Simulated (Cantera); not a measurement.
Feed: 1 mol SiC, 2.9 mol CO2, 9.9 mol N2, equilibrated at 1702 °C and 1.00 bar.

Cantera equilibrium calculation (NASA polynomials, part measured and part estimated; ideal gas, pure solids and liquids). Candidate condensed phases: C, Si, SiC, SiO2, Si2N2O, Si3N4; 34 gas species. The tables hold silica as quartz up to 1696 K and as liquid above; real silica turns to tridymite and cristobalite and melts near 1996 K. Equilibrium is a limit: real reactors are often held back by kinetics, nucleation or transport.

Base state: N2 0.712, CO 0.280, SiO 0.00759, CO2 0.000398 (mole fractions); condensed: SiO2(condensed).

### Question
What changes in the equilibrium state with this change: CO2 from 2.9 to 0.019 mol?

### Answer
| species | before | after |
|---|---|---|
| N2 | 0.712 | 0.996 |
| CO | 0.280 | 0.00318 |
| SiO | 0.00759 | 0.000650 |
| CO2 | 0.000398 | 1.40e-9 |
| SiO2(condensed), mol | 0.894 | 0 |
| SiC(s), mol | 0 | 0.987 |
| Si3N4(s), mol | 0 | 0.00199 |
Mutual solubility and eutectic melting of coexisting phases are not modelled.
